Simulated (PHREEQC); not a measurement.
Make-up at 25 °C: 0.058 mol CdCl2, 0.0014 mol NiCl2, 6.4e-05 mol NaF and 0.0029 mol NaCl per kg of water. Closed to the air; pH follows from the charge balance.

Computed with PHREEQC (ion-association model, wateq4f.dat).

### Question
Give the saturation index SI = log(IAP/K) of Halite (NaCl), Ni(OH)2 (Ni(OH)2), CdOHCl (CdOHCl), before anything precipitates. Which could form?

### Answer
Halite -5.47; Ni(OH)2 -3.09; CdOHCl -1.53. All of them are undersaturated. (pH 5.50.)

A positive SI says that a solid can form, not how fast.
